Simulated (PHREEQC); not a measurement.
PHREEQC input (ion-association model, phreeqc.dat):

```
SOLUTION 1
  temp 47
  units mol/kgw
  pH 7 charge
  C(4) 0.029
  K 0.098
  S(6) 0.02
  B 0.00035
END
```

Output (species under 1e-12 mol/kgw left out):

```
Initial solution 1.

-----------------------------Solution composition------------------------------

	Elements           Molality       Moles

	B                 3.500e-04   3.500e-04
	C(4)              2.900e-02   2.900e-02
	K                 9.800e-02   9.800e-02
	S(6)              2.000e-02   2.000e-02

----------------------------Description of solution----------------------------

                                       pH  =  10.700      Charge balance
                                       pe  =   4.000
    Specific Conductance (µS/cm,  47°C)  = 15970
                        Density (g/cm³)  =   0.99553
                               Volume (L)  =   1.01209
                        Activity of water  =   0.998
                 Ionic strength (mol/kgw)  =   1.345e-01
                       Mass of water (kg)  =   1.000e+00
                 Total alkalinity (eq/kg)  =   5.800e-02
                       Total CO2 (mol/kg)  =   2.900e-02
                       Temperature (°C)  =  47.00
                  Electrical balance (eq)  =   5.898e-17
 Percent error, 100*(Cat-|An|)/(Cat+|An|)  =   0.00
                               Iterations  =   9
                                  Total H  = 1.110197e+02
                                  Total O  = 5.567740e+01

----------------------------Distribution of species----------------------------

                                               Log       Log       Log    mole V
   Species          Molality    Activity  Molality  Activity     Gamma  cm³/mol

   OH-             3.129e-03   2.285e-03    -2.505    -2.641    -0.137     -3.24
   H+              2.469e-11   1.993e-11   -10.607   -10.700    -0.093      0.00
   H2O             5.551e+01   9.975e-01     1.744    -0.001     0.000     18.21
B             3.500e-04
   H2BO3-          3.440e-04   2.603e-04    -3.463    -3.585    -0.121     (0)
   H3BO3           6.014e-06   6.203e-06    -5.221    -5.207     0.013     40.53
C(4)          2.900e-02
   CO3-2           2.553e-02   8.646e-03    -1.593    -2.063    -0.470     -3.65
   HCO3-           3.473e-03   2.650e-03    -2.459    -2.577    -0.118     26.29
   CO2             9.952e-08   1.026e-07    -7.002    -6.989     0.013     35.51
K             9.800e-02
   K+              9.348e-02   6.857e-02    -1.029    -1.164    -0.135      9.84
   KSO4-           4.524e-03   3.451e-03    -2.344    -2.462    -0.118     34.73
S(6)          2.000e-02
   SO4-2           1.548e-02   5.010e-03    -1.810    -2.300    -0.490     17.57
   KSO4-           4.524e-03   3.451e-03    -2.344    -2.462    -0.118     34.73
   HSO4-           2.156e-11   1.632e-11   -10.666   -10.787    -0.121     41.57

------------------------------Saturation indices-------------------------------

  Phase               SI** log IAP   log K(320 K,   1 atm)

  CO2(g)           -5.30     -6.99   -1.69  CO2
  H2(g)           -29.50    -32.64   -3.13  H2
  H2O(g)           -0.98     -0.00    0.98  H2O
  O2(g)           -17.47    -20.49   -3.02  O2

**For a gas, SI = log10(fugacity). Fugacity = pressure * phi / 1 atm.
  For ideal gases, phi = 1.
```

Precipitation was switched off in this run. At this temperature some constants are extrapolated from 25 °C, and those without enthalpy data are left unchanged. Rows of some solids may be left out of the saturation table. The pe isn't typed and stays at its default of 4, so the indices of metals, sulfur and redox gases mean little. Solids whose constants lack an enthalpy keep their 25 °C log K in the table.
